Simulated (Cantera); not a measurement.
# Premixed flame

A freely propagating, adiabatic, planar premixed flame of CH₃OH : O₂ : N₂ = 1 : 1.07 : 3.64 (molar parts), unburnt at 475 K and 0.650 bar; mixture-averaged transport, grid criteria slope 0.08 and curve 0.16, no radiation.

Computed with Cantera and GRI-Mech 3.0 (53 species, 325 reactions). GRI-Mech 3.0 was tuned for natural gas; its chemistry of methanol as a main component is partial and can be far from experiment. Burning velocities carry a grid error of a few per cent, more on coarse grids.

```json
[
 {"z (mm)": "-0.984", "T (K)": "475", "u (m/s)": "1.22", "x CH₃OH": "0.174", "x O₂": "0.186", "x CH₂CO": "<1e-8", "x H₂O₂": "1.07e-6", "x HCO": "<1e-8", "x OH": "<1e-8"},
 {"z (mm)": "-0.656", "T (K)": "478", "u (m/s)": "1.23", "x CH₃OH": "0.173", "x O₂": "0.185", "x CH₂CO": "<1e-8", "x H₂O₂": "7.21e-6", "x HCO": "<1e-8", "x OH": "<1e-8"},
 {"z (mm)": "-0.492", "T (K)": "489", "u (m/s)": "1.27", "x CH₃OH": "0.171", "x O₂": "0.183", "x CH₂CO": "2.09e-8", "x H₂O₂": "3.40e-5", "x HCO": "<1e-8", "x OH": "<1e-8"},
 {"z (mm)": "-0.328", "T (K)": "565", "u (m/s)": "1.50", "x CH₃OH": "0.164", "x O₂": "0.174", "x CH₂CO": "2.93e-7", "x H₂O₂": "0.000229", "x HCO": "<1e-8", "x OH": "<1e-8"},
 {"z (mm)": "-0.164", "T (K)": "946", "u (m/s)": "2.64", "x CH₃OH": "0.122", "x O₂": "0.138", "x CH₂CO": "3.95e-6", "x H₂O₂": "0.00132", "x HCO": "3.11e-7", "x OH": "1.60e-6"},
 {"z (mm)": "-0.0820", "T (K)": "1330", "u (m/s)": "3.87", "x CH₃OH": "0.0687", "x O₂": "0.0989", "x CH₂CO": "1.10e-5", "x H₂O₂": "0.00185", "x HCO": "5.47e-5", "x OH": "0.000110"},
 {"z (mm)": "0", "T (K)": "1713", "u (m/s)": "5.20", "x CH₃OH": "0.0130", "x O₂": "0.0593", "x CH₂CO": "2.20e-5", "x H₂O₂": "0.000251", "x HCO": "0.000496", "x OH": "0.00146"},
 {"z (mm)": "0.0820", "T (K)": "1861", "u (m/s)": "5.72", "x CH₃OH": "0.000366", "x O₂": "0.0344", "x CH₂CO": "8.55e-6", "x H₂O₂": "2.28e-6", "x HCO": "0.000123", "x OH": "0.00399"},
 {"z (mm)": "0.164", "T (K)": "1900", "u (m/s)": "5.83", "x CH₃OH": "2.42e-6", "x O₂": "0.0190", "x CH₂CO": "9.36e-7", "x H₂O₂": "2.56e-7", "x HCO": "4.55e-6", "x OH": "0.00632"},
 {"z (mm)": "0.328", "T (K)": "1939", "u (m/s)": "5.91", "x CH₃OH": "<1e-8", "x O₂": "0.00750", "x CH₂CO": "<1e-8", "x H₂O₂": "2.13e-7", "x HCO": "3.35e-7", "x OH": "0.00792"},
 {"z (mm)": "0.656", "T (K)": "1980", "u (m/s)": "6.00", "x CH₃OH": "<1e-8", "x O₂": "0.00403", "x CH₂CO": "<1e-8", "x H₂O₂": "1.67e-7", "x HCO": "2.39e-7", "x OH": "0.00787"},
 {"z (mm)": "1.31", "T (K)": "2026", "u (m/s)": "6.11", "x CH₃OH": "<1e-8", "x O₂": "0.00291", "x CH₂CO": "<1e-8", "x H₂O₂": "1.25e-7", "x HCO": "1.91e-7", "x OH": "0.00724"},
 {"z (mm)": "2.63", "T (K)": "2080", "u (m/s)": "6.25", "x CH₃OH": "<1e-8", "x O₂": "0.00192", "x CH₂CO": "<1e-8", "x H₂O₂": "8.67e-8", "x HCO": "1.43e-7", "x OH": "0.00620"}
]
```
x: mole fraction of selected species; z is measured from the peak of heat release.

| Item | Value |
|---|---|
| laminar burning velocity | 121 cm/s |
| thermal thickness | 0.328 mm |
| peak x(CH₂CO) | 2.21e-5 |
| peak x(H₂O₂) | 0.00189 |
| peak x(HCO) | 0.000501 |
| peak x(OH) | 0.00803 |
